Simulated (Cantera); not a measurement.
Input (Python, Cantera) and output of one run.

```python
import numpy as np
import cantera as ct

gas_names = """
    O3 H2O
""".split()
cond_names = """
    Cs(cr) Cs(L) CsOH(a) CsOH(b) CsOH(c) CsOH(L)
""".split()


# ... load() reads the species with a 1 bar reference pressure and builds the phases ...
species = {s.name: s for s in load("nasa_gas.yaml", gas_names) + load("nasa_condensed.yaml", cond_names)}
# Each term lists the table entries of one substance; the one whose range holds T is used.
reactions = {
    'O3(g) + 6 Cs + 3 H2O(g) = 6 CsOH':
        [(-1, ['O3']), (-6, ['Cs(cr)', 'Cs(L)']), (-3, ['H2O']), (6, ['CsOH(a)', 'CsOH(b)', 'CsOH(c)', 'CsOH(L)'])],
}


def pick(names, T):
    return next(species[n] for n in names if species[n].thermo.min_temp <= T <= species[n].thermo.max_temp)


results = []
for label, terms in reactions.items():
    print(label)
    print("     T/K   dH/kJ  dS/(J/K)   dG/kJ   log10 K")
    for T in [898, 948, 998, 1048, 1098, 1148, 1198, 1248, 1298]:
        used = [(nu, pick(names, T)) for nu, names in terms]
        dH = sum(nu * s.thermo.h(T) for nu, s in used) / 1e6
        dS = sum(nu * s.thermo.s(T) for nu, s in used) / 1e3
        dG = dH - T * dS / 1e3
        logK = -dG * 1e6 / (ct.gas_constant * T * np.log(10))
        results.append((label, T, dH, dS, dG, logK, [s.name for _, s in used]))
        print(f"{T:8g} {dH:8.1f} {dS:8.1f} {dG:8.1f} {logK:8.2f}")
```

Output:

```
O3(g) + 6 Cs + 3 H2O(g) = 6 CsOH
     T/K   dH/kJ  dS/(J/K)   dG/kJ   log10 K
     898  -1775.6   -482.7  -1342.1    78.07
     948  -1768.7   -475.3  -1318.2    72.63
     998  -1762.1   -468.5  -1294.6    67.76
    1048  -1755.7   -462.2  -1271.3    63.36
    1098  -1749.6   -456.5  -1248.3    59.39
    1148  -1743.8   -451.3  -1225.6    55.77
    1198  -1738.3   -446.6  -1203.2    52.46
    1248  -1733.1   -442.5  -1181.0    49.43
    1298  -1728.4   -438.8  -1158.9    46.64
```

Source: NASA polynomial tables (part measured, part estimated), evaluated in Cantera. Condensed species are held in their standard states even where they would react or evaporate.
